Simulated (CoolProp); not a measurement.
A simple Rankine cycle with R1234ze(E): condensing at 322.15 K, boiler at 2.93 MPa, turbine inlet 419 K, turbine efficiency 0.75, pump efficiency 0.7, no recuperator. Each further row changes one setting.

The numbers come from the reference Helmholtz-energy equation of state, Thol 2016 in CoolProp.

| case | thermal efficiency (%) | net work (kJ/kg) | heat in (kJ/kg) | turbine exit temperature (K) | volume ratio over the turbine |
|---|---|---|---|---|---|
| as stated | 7.6 | … | 229 | 382.9 | … |
| condensing temperature 314.15 K | 8.8 | … | 241 | 377.4 | 3.99 |
| boiler pressure 2.05 MPa | 5.5 | 13.1 | 240 | 396.7 | 2.16 |
| turbine efficiency 0.65 | … | 14.8 | 229 | 385.4 | … |

Problem. Some entries are withheld; supply them.

Solution. 
- as stated, net work (kJ/kg): 17.5
- as stated, volume ratio over the turbine: 3.22
- condensing temperature 314.15 K, net work (kJ/kg): 21.2
- turbine efficiency 0.65, thermal efficiency (%): 6.4
- turbine efficiency 0.65, volume ratio over the turbine: 3.25
